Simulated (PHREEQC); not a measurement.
PHREEQC input (ion-association model, phreeqc.dat):

```
SOLUTION 1
  temp 25
  units mg/kgw
  pH 2.76
  pe 8.2
  Na 665
  K 0.0105
  Ca 398
  Mg 36.2
  Cl 149
  S(6) 2530 as SO4
  Zn 2.69
END
```

Output (species under 1e-08 mol/kgw left out):

```
Initial solution 1.

-----------------------------Solution composition------------------------------

	Elements           Molality       Moles

	Ca                9.930e-03   9.930e-03
	Cl                4.203e-03   4.203e-03
	K                 2.685e-07   2.685e-07
	Mg                1.489e-03   1.489e-03
	Na                2.893e-02   2.893e-02
	S(6)              2.634e-02   2.634e-02
	Zn                4.115e-05   4.115e-05

----------------------------Description of solution----------------------------

                                       pH  =   2.760
                                       pe  =   8.200
    Specific Conductance (µS/cm,  25°C)  = 5003
                        Density (g/cm³)  =   1.00049
                               Volume (L)  =   1.00330
                        Activity of water  =   0.999
                 Ionic strength (mol/kgw)  =   7.072e-02
                       Mass of water (kg)  =   1.000e+00
                 Total alkalinity (eq/kg)  =  -3.802e-03
                       Temperature (°C)  =  25.00
                  Electrical balance (eq)  =  -1.227e-03
 Percent error, 100*(Cat-|An|)/(Cat+|An|)  =  -1.38
                               Iterations  =   6
                                  Total H  = 1.110162e+02
                                  Total O  = 5.561156e+01

----------------------------Distribution of species----------------------------

                                               Log       Log       Log    mole V
   Species          Molality    Activity  Molality  Activity     Gamma  cm³/mol

   H+              2.070e-03   1.738e-03    -2.684    -2.760    -0.076      0.00
   H2O             5.551e+01   9.989e-01     1.744    -0.000     0.000     18.07
Ca            9.930e-03
   Ca+2            6.175e-03   2.659e-03    -2.209    -2.575    -0.366    -17.53
   CaSO4           3.702e-03   3.762e-03    -2.432    -2.425     0.007      7.50
   CaHSO4+         5.365e-05   4.298e-05    -4.270    -4.367    -0.096     (0)
Cl            4.203e-03
   Cl-             4.203e-03   3.325e-03    -2.376    -2.478    -0.102     18.29
   ZnCl+           1.026e-07   8.137e-08    -6.989    -7.090    -0.101    -13.99
K             2.685e-07
   K+              2.546e-07   2.010e-07    -6.594    -6.697    -0.103      9.20
   KSO4-           1.389e-08   1.124e-08    -7.857    -7.949    -0.092     34.33
Mg            1.489e-03
   Mg+2            8.202e-04   3.644e-04    -3.086    -3.438    -0.352    -21.23
   MgSO4           6.688e-04   6.798e-04    -3.175    -3.168     0.007      5.84
Na            2.893e-02
   Na+             2.782e-02   2.240e-02    -1.556    -1.650    -0.094     -1.16
   NaSO4-          1.104e-03   8.932e-04    -2.957    -3.049    -0.092     15.84
S(6)          2.634e-02
   SO4-2           1.911e-02   7.958e-03    -1.719    -2.099    -0.380     15.40
   CaSO4           3.702e-03   3.762e-03    -2.432    -2.425     0.007      7.50
   HSO4-           1.678e-03   1.344e-03    -2.775    -2.871    -0.096     40.49
   NaSO4-          1.104e-03   8.932e-04    -2.957    -3.049    -0.092     15.84
   MgSO4           6.688e-04   6.798e-04    -3.175    -3.168     0.007      5.84
   CaHSO4+         5.365e-05   4.298e-05    -4.270    -4.367    -0.096     (0)
   ZnSO4           1.669e-05   1.696e-05    -4.778    -4.770     0.007     21.71
   Zn(SO4)2-2      2.664e-06   1.097e-06    -5.574    -5.960    -0.385    -11.73
   KSO4-           1.389e-08   1.124e-08    -7.857    -7.949    -0.092     34.33
Zn            4.115e-05
   Zn+2            2.169e-05   9.094e-06    -4.664    -5.041    -0.378    -24.77
   ZnSO4           1.669e-05   1.696e-05    -4.778    -4.770     0.007     21.71
   Zn(SO4)2-2      2.664e-06   1.097e-06    -5.574    -5.960    -0.385    -11.73
   ZnCl+           1.026e-07   8.137e-08    -6.989    -7.090    -0.101    -13.99

------------------------------Saturation indices-------------------------------

  Phase               SI** log IAP   log K(298 K,   1 atm)

  Gypsum           -0.09     -4.68   -4.58  CaSO4:2H2O
  H2(g)           -21.97    -25.07   -3.10  H2
  H2O(g)           -1.50     -0.00    1.50  H2O
  Halite           -5.70     -4.13    1.57  NaCl
  O2(g)           -39.35    -42.24   -2.89  O2
  Sylvite         -10.08     -9.18    0.90  KCl
  Zn(OH)2(e)      -11.02      0.48   11.50  Zn(OH)2

**For a gas, SI = log10(fugacity). Fugacity = pressure * phi / 1 atm.
  For ideal gases, phi = 1.
```

Precipitation was switched off in this run. Rows of some solids may be left out of the saturation table.
